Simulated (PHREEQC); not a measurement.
PHREEQC input (ion-association model, wateq4f.dat):

```
SOLUTION_MASTER_SPECIES
  Tma  Tma+  0  Tma  74.145  # tetramethylammonium, taken as a free cation
SOLUTION_SPECIES
  Tma+ = Tma+
    -log_k 0
    -gamma 4.0 0
SOLUTION 1
  temp 42
  units mol/kgw
  pH 7 charge
  F 0.1336
  Tma 0.0036
END
```

Output (species under 1e-10 mol/kgw left out):

```
Initial solution 1.

-----------------------------Solution composition------------------------------

	Elements           Molality       Moles

	F                 1.336e-01   1.336e-01
	Tma               3.600e-03   3.600e-03

----------------------------Description of solution----------------------------

                                       pH  =   2.178      Charge balance
                                       pe  =   4.000
                        Activity of water  =   0.998
                 Ionic strength (mol/kgw)  =   1.091e-02
                       Mass of water (kg)  =   1.000e+00
                 Total alkalinity (eq/kg)  =  -1.300e-01
                       Temperature (°C)  =  42.00
                  Electrical balance (eq)  =  -2.419e-13
 Percent error, 100*(Cat-|An|)/(Cat+|An|)  =  -0.00
                               Iterations  =   9
                                  Total H  = 1.111424e+02
                                  Total O  = 5.550622e+01

----------------------------Distribution of species----------------------------

                                               Log       Log       Log    mole V
   Species          Molality    Activity  Molality  Activity     Gamma  cm³/mol

   H+              7.308e-03   6.636e-03    -2.136    -2.178    -0.042      0.00
   H2O             5.551e+01   9.978e-01     1.744    -0.001     0.000     18.17
F             1.336e-01
   HF              9.468e-02   9.492e-02    -1.024    -1.023     0.001     (0)
   H2F2            1.244e-02   1.247e-02    -1.905    -1.904     0.001     (0)
   F-              7.782e-03   6.952e-03    -2.109    -2.158    -0.049     (0)
   HF2-            3.126e-03   2.792e-03    -2.505    -2.554    -0.049     (0)
Tma           3.600e-03
   Tma+            3.600e-03   3.221e-03    -2.444    -2.492    -0.048     (0)

------------------------------Saturation indices-------------------------------

  Phase               SI** log IAP   log K(315 K,   1 atm)

  H2(g)           -12.36    -15.58   -3.22  H2
  H2O(g)           -1.09     -0.00    1.09  H2O
  O2(g)           -53.05    -56.04   -2.99  O2

**For a gas, SI = log10(fugacity). Fugacity = pressure * phi / 1 atm.
  For ideal gases, phi = 1.
```

Precipitation was switched off in this run. Species that the database lacks are ignored. (CH3)4N+ isn't in the database: it is added as a free cation with an ion size of 4 Å. wateq4f.dat counts part of the HF as a dimer, H2F2, which phreeqc.dat doesn't know; its constant is uncertain. At this temperature some constants are extrapolated from 25 °C, and those without enthalpy data are left unchanged. Rows of some solids may be left out of the saturation table. The pe isn't typed and stays at its default of 4, so the indices of metals, sulfur and redox gases mean little. Solids whose constants lack an enthalpy keep their 25 °C log K in the table.
